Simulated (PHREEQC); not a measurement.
PHREEQC input (ion-association model, phreeqc.dat):

```
SOLUTION 1
  temp 25
  units mol/kgw
  pH 7 charge
  Cl 0.0402
  Zn 0.0021
  Na 0.036
  S(6) 0.24
  Fe(2) 0.24
END
```

Output (species under 1e-10 mol/kgw left out):

```
Initial solution 1.

-----------------------------Solution composition------------------------------

	Elements           Molality       Moles

	Cl                4.020e-02   4.020e-02
	Fe(2)             2.400e-01   2.400e-01
	Na                3.600e-02   3.600e-02
	S(6)              2.400e-01   2.400e-01
	Zn                2.100e-03   2.100e-03

----------------------------Description of solution----------------------------

                                       pH  =   5.796      Charge balance
                                       pe  =   4.000
    Specific Conductance (µS/cm,  25°C)  = 19498
                        Density (g/cm³)  =   1.03328
                               Volume (L)  =   1.00539
                        Activity of water  =   0.993
                 Ionic strength (mol/kgw)  =   5.264e-01
                       Mass of water (kg)  =   1.000e+00
                 Total alkalinity (eq/kg)  =   1.022e-15
                       Temperature (°C)  =  25.00
                  Electrical balance (eq)  =   1.833e-12
 Percent error, 100*(Cat-|An|)/(Cat+|An|)  =   0.00
                               Iterations  =  20
                                  Total H  = 1.110125e+02
                                  Total O  = 5.646623e+01

----------------------------Distribution of species----------------------------

                                               Log       Log       Log    mole V
   Species          Molality    Activity  Molality  Activity     Gamma  cm³/mol

   H+              2.098e-06   1.600e-06    -5.678    -5.796    -0.118      0.00
   OH-             9.993e-09   6.280e-09    -8.000    -8.202    -0.202     -2.88
   H2O             5.551e+01   9.926e-01     1.744    -0.003     0.000     18.07
Cl            4.020e-02
   Cl-             3.875e-02   2.505e-02    -1.412    -1.601    -0.189     18.71
   FeCl+           1.432e-03   1.052e-03    -2.844    -2.978    -0.134     (0)
   ZnCl+           1.613e-05   1.043e-05    -4.792    -4.982    -0.189    -15.44
   ZnCl2           2.423e-07   2.735e-07    -6.616    -6.563     0.053    102.03
   ZnOHCl          7.050e-08   7.959e-08    -7.152    -7.099     0.053     (0)
   ZnCl3-          1.189e-08   7.688e-09    -7.925    -8.114    -0.189     13.55
   ZnCl4-2         4.571e-10   9.652e-11    -9.340   -10.015    -0.675    149.48
Fe(2)         2.400e-01
   Fe+2            1.237e-01   3.042e-02    -0.908    -1.517    -0.609    -20.85
   FeSO4           1.149e-01   1.297e-01    -0.940    -0.887     0.053     18.97
   FeCl+           1.432e-03   1.052e-03    -2.844    -2.978    -0.134     (0)
   FeOH+           8.804e-06   5.968e-06    -5.055    -5.224    -0.169     (0)
   FeHSO4+         1.856e-06   1.364e-06    -5.731    -5.865    -0.134     (0)
Na            3.600e-02
   Na+             3.200e-02   2.294e-02    -1.495    -1.639    -0.144     -0.61
   NaSO4-          4.002e-03   2.757e-03    -2.398    -2.560    -0.162     20.26
S(6)          2.400e-01
   SO4-2           1.192e-01   2.397e-02    -0.924    -1.620    -0.696     17.13
   FeSO4           1.149e-01   1.297e-01    -0.940    -0.887     0.053     18.97
   NaSO4-          4.002e-03   2.757e-03    -2.398    -2.560    -0.162     20.26
   ZnSO4           7.698e-04   8.690e-04    -3.114    -3.061     0.053     21.71
   Zn(SO4)2-2      5.813e-04   1.694e-04    -3.236    -3.771    -0.536     -6.61
   HSO4-           5.076e-06   3.729e-06    -5.295    -5.428    -0.134     40.89
   FeHSO4+         1.856e-06   1.364e-06    -5.731    -5.865    -0.134     (0)
Zn            2.100e-03
   ZnSO4           7.698e-04   8.690e-04    -3.114    -3.061     0.053     21.71
   Zn+2            7.322e-04   1.546e-04    -3.135    -3.811    -0.675    -24.18
   Zn(SO4)2-2      5.813e-04   1.694e-04    -3.236    -3.771    -0.536     -6.61
   ZnCl+           1.613e-05   1.043e-05    -4.792    -4.982    -0.189    -15.44
   ZnCl2           2.423e-07   2.735e-07    -6.616    -6.563     0.053    102.03
   ZnOH+           1.432e-07   1.052e-07    -6.844    -6.978    -0.134     (0)
   ZnOHCl          7.050e-08   7.959e-08    -7.152    -7.099     0.053     (0)
   ZnCl3-          1.189e-08   7.688e-09    -7.925    -8.114    -0.189     13.55
   Zn(OH)2         6.638e-10   7.494e-10    -9.178    -9.125     0.053     (0)
   ZnCl4-2         4.571e-10   9.652e-11    -9.340   -10.015    -0.675    149.48

------------------------------Saturation indices-------------------------------

  Phase               SI** log IAP   log K(298 K,   1 atm)

  H2(g)           -19.64    -22.74   -3.10  H2
  H2O(g)           -1.51     -0.00    1.50  H2O
  Halite           -4.81     -3.24    1.57  NaCl
  Melanterite      -0.95     -3.16   -2.21  FeSO4:7H2O
  O2(g)           -44.01    -46.90   -2.89  O2
  Zn(OH)2(e)       -3.73      7.77   11.50  Zn(OH)2

**For a gas, SI = log10(fugacity). Fugacity = pressure * phi / 1 atm.
  For ideal gases, phi = 1.
```

This is a speciation only: nothing precipitates in the calculation. Rows of some solids may be left out of the saturation table. The pe isn't typed and stays at its default of 4, so the indices of metals, sulfur and redox gases mean little.
